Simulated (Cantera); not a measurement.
A freely propagating, adiabatic, planar premixed flame of C₂H₆ : O₂ : N₂ = 1 : 3.5 : 13.2 (molar parts), equivalence ratio 1.0, unburnt at 350 K and 2780 Torr; mixture-averaged transport, grid criteria slope 0.08 and curve 0.16, no radiation.

Detailed kinetics in Cantera: GRI-Mech 3.0 (53 species, 325 reactions). Burning velocities carry a grid error of a few per cent, more on coarse grids.

Task: What does this change do: O2 3.5 to 4.4 parts?

Result: 
```csv
quantity,before,after
laminar burning velocity,38.7 cm/s,44.8 cm/s
thermal thickness,0.129 mm,0.110 mm
peak x(H₂),0.0156,0.0101
peak x(HO₂),0.000506,0.000674
peak x(H₂O₂),0.000225,0.000292
peak x(CH₂),4.21e-5,2.99e-5
```
